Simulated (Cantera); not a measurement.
Input (Python, Cantera):

```python
import numpy as np
import cantera as ct

gas = ct.Solution("gri30.yaml")
gas.TPX = 1500, 51000, {'C2H6': 0.011, 'O2': 0.0021, 'N2': 1}
reactor = ct.IdealGasConstPressureReactor(gas, energy="off", clone=False)
net = ct.ReactorNet([reactor])
net.rtol, net.atol = 1e-08, 1e-18
show = ['C2H6', 'O2', 'C2H2', 'CO2', 'CH2O', 'CH2', 'H2O2']
times = np.geomspace(1e-05, 4, 9)

steps = ct.SolutionArray(gas, extra=["t"])
rows = []
print(f"{'t/s':>10s}{'T/K':>9s}{'P/Pa':>11s}" + "".join(f"{s:>11s}" for s in show))
for t in times:
    while net.time < t:
        t_next = net.step()
        steps.append(gas.state, t=t_next)
    rows.append([np.interp(t, steps.t, y) for y in (steps.T, steps.P, *steps(*show).X.T)])
    print(f"{t:10.3e}{rows[-1][0]:9.1f}{rows[-1][1]:11.4g}" + "".join(f"{x:11.3e}" for x in rows[-1][2:]))
rate = np.gradient(steps.T, steps.t)
print("integrator steps:", len(steps.t))
if steps.T.max() > steps.T[0] + 200:
    print(f"time of steepest temperature rise: {steps.t[rate.argmax()]:.4e} s")
gas.TPX = 1500, 51000, {'C2H6': 0.011, 'O2': 0.0021, 'N2': 1}
gas.equilibrate("TP")
print(f"equilibrium (TP): T = {gas.T:.1f} K  " + "  ".join(f"{s} {gas[s].X[0]:.3e}" for s in show))
```

Output:

```
       t/s      T/K       P/Pa       C2H6         O2       C2H2        CO2       CH2O        CH2       H2O2
 1.000e-05   1500.0    5.1e+04  1.081e-02  2.073e-03  3.928e-11  2.769e-10  1.578e-08  3.642e-09  3.664e-15
 5.015e-05   1500.0    5.1e+04  1.049e-02  2.069e-03  1.668e-07  1.179e-07  8.447e-07  2.702e-07  4.153e-11
 2.515e-04   1500.0    5.1e+04  7.073e-03  1.969e-03  1.304e-04  5.742e-06  2.308e-05  1.224e-06  1.269e-09
 1.261e-03   1500.0    5.1e+04  5.043e-04  1.281e-03  3.196e-03  3.671e-05  1.960e-05  1.268e-06  2.056e-09
 6.325e-03   1500.0    5.1e+04  1.767e-05  4.774e-04  7.654e-03  7.037e-05  1.686e-06  2.226e-07  3.125e-10
 3.172e-02   1500.0    5.1e+04  3.829e-06  1.194e-04  8.521e-03  7.979e-05  1.596e-07  2.542e-08  5.110e-11
 1.591e-01   1500.0    5.1e+04  6.896e-07  1.370e-05  8.558e-03  8.126e-05  1.655e-08  2.376e-09  4.737e-12
 7.976e-01   1500.0    5.1e+04  3.787e-07  3.658e-08  8.612e-03  8.103e-05  2.709e-09  9.642e-10  1.219e-14
 4.000e+00   1500.0    5.1e+04  2.133e-07  7.417e-15  8.783e-03  7.793e-05  1.895e-09  7.553e-10  5.024e-17
integrator steps: 1612
equilibrium (TP): T = 1500.0 K  C2H6 3.328e-10  O2 1.858e-26  C2H2 9.807e-04  CO2 8.004e-11  CH2O 2.103e-11  CH2 2.124e-11  H2O2 2.396e-29
```

Cantera simulation using GRI-Mech 3.0 (53 species, 325 reactions); the numbers are that mechanism's predictions, not measurements. GRI-Mech 3.0 stops at C3 and has no aromatics, soot or wall deposition, so with more carbon than oxygen in the feed, carbon stays in small species such as C2H2 where larger ones or solid carbon would form.
